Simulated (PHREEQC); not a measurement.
PHREEQC input (ion-association model, wateq4f.dat):

```
SOLUTION 1
  temp 25
  units mg/L
  pH 2.8
  pe 10.2
  Na 84.6
  K 4.2
  Ca 285
  Mg 11.7
  Cl 126 charge
  S(6) 904 as SO4
  Mn(2) 0.704
END
```

Output (species under 1e-12 mol/kgw left out):

```
Initial solution 1.

-----------------------------Solution composition------------------------------

	Elements           Molality       Moles

	Ca                7.121e-03   7.121e-03
	Cl                2.645e-03   2.645e-03  Charge balance
	K                 1.076e-04   1.076e-04
	Mg                4.819e-04   4.819e-04
	Mn(2)             1.283e-05   1.283e-05
	Na                3.685e-03   3.685e-03
	S(6)              9.424e-03   9.424e-03

----------------------------Description of solution----------------------------

                                       pH  =   2.800
                                       pe  =  10.200
                        Activity of water  =   1.000
                 Ionic strength (mol/kgw)  =   2.861e-02
                       Mass of water (kg)  =   1.000e+00
                 Total alkalinity (eq/kg)  =  -2.468e-03
                       Temperature (°C)  =  25.00
                  Electrical balance (eq)  =  -2.404e-15
 Percent error, 100*(Cat-|An|)/(Cat+|An|)  =  -0.00
                               Iterations  =   9
                                  Total H  = 1.110149e+02
                                  Total O  = 5.554391e+01

----------------------------Distribution of species----------------------------

                                               Log       Log       Log    mole V
   Species          Molality    Activity  Molality  Activity     Gamma  cm³/mol

   H+              1.809e-03   1.585e-03    -2.742    -2.800    -0.058      0.00
   OH-             7.456e-12   6.314e-12   -11.127   -11.200    -0.072     (0)
   H2O             5.551e+01   9.996e-01     1.744    -0.000     0.000     18.07
Ca            7.121e-03
   Ca+2            5.145e-03   2.793e-03    -2.289    -2.554    -0.265     (0)
   CaSO4           1.954e-03   1.967e-03    -2.709    -2.706     0.003     (0)
   CaHSO4+         2.143e-05   1.826e-05    -4.669    -4.738    -0.069     (0)
Cl            2.645e-03
   Cl-             2.645e-03   2.242e-03    -2.578    -2.649    -0.072     (0)
   MnCl+           5.590e-08   4.786e-08    -7.253    -7.320    -0.068     (0)
   MnCl2           4.652e-11   4.683e-11   -10.332   -10.329     0.003     (0)
K             1.076e-04
   K+              1.050e-04   8.900e-05    -3.979    -4.051    -0.072     (0)
   KSO4-           2.572e-06   2.207e-06    -5.590    -5.656    -0.066     (0)
Mg            4.819e-04
   Mg+2            3.316e-04   1.828e-04    -3.479    -3.738    -0.259     (0)
   MgSO4           1.503e-04   1.513e-04    -3.823    -3.820     0.003     (0)
Mn(2)         1.283e-05
   Mn+2            9.509e-06   5.240e-06    -5.022    -5.281    -0.259     (0)
   MnSO4           3.268e-06   3.289e-06    -5.486    -5.483     0.003     (0)
   MnCl+           5.590e-08   4.786e-08    -7.253    -7.320    -0.068     (0)
   MnCl2           4.652e-11   4.683e-11   -10.332   -10.329     0.003     (0)
Na            3.685e-03
   Na+             3.621e-03   3.093e-03    -2.441    -2.510    -0.068     (0)
   NaSO4-          6.376e-05   5.472e-05    -4.195    -4.262    -0.066     (0)
S(6)          9.424e-03
   SO4-2           6.591e-03   3.530e-03    -2.181    -2.452    -0.271     (0)
   CaSO4           1.954e-03   1.967e-03    -2.709    -2.706     0.003     (0)
   HSO4-           6.376e-04   5.439e-04    -3.195    -3.264    -0.069     (0)
   MgSO4           1.503e-04   1.513e-04    -3.823    -3.820     0.003     (0)
   NaSO4-          6.376e-05   5.472e-05    -4.195    -4.262    -0.066     (0)
   CaHSO4+         2.143e-05   1.826e-05    -4.669    -4.738    -0.069     (0)
   MnSO4           3.268e-06   3.289e-06    -5.486    -5.483     0.003     (0)
   KSO4-           2.572e-06   2.207e-06    -5.590    -5.656    -0.066     (0)

------------------------------Saturation indices-------------------------------

  Phase               SI** log IAP   log K(298 K,   1 atm)

  Birnessite      -17.28     26.32   43.60  MnO2
  Brucite         -14.98      1.86   16.84  Mg(OH)2
  Epsomite         -4.05     -6.19   -2.14  MgSO4:7H2O
  Gypsum           -0.43     -5.01   -4.58  CaSO4:2H2O
  H2(g)           -26.00    -29.15   -3.15  H2
  H2O(g)           -1.51     -0.00    1.51  H2O
  Halite           -6.74     -5.16    1.58  NaCl
  Hausmannite     -34.07     26.96   61.03  Mn3O4
  Manganite       -12.02     13.32   25.34  MnOOH
  Mirabilite       -6.36     -7.47   -1.11  Na2SO4:10H2O
  MnCl2:4H2O      -13.29    -10.58    2.71  MnCl2:4H2O
  MnSO4           -10.40     -7.73    2.67  MnSO4
  Nsutite         -16.24     26.32   42.56  MnO2
  O2(g)           -31.19    -34.08   -2.89  O2
  Portlandite     -19.75      3.05   22.80  Ca(OH)2
  Pyrochroite     -14.88      0.32   15.20  Mn(OH)2
  Pyrolusite      -15.06     26.32   41.38  MnO2
  Thenardite       -7.29     -7.47   -0.18  Na2SO4

**For a gas, SI = log10(fugacity). Fugacity = pressure * phi / 1 atm.
  For ideal gases, phi = 1.
```

No solid was allowed to form. Complexes and solids missing from the database can't appear. Rows of some solids may be left out of the saturation table.
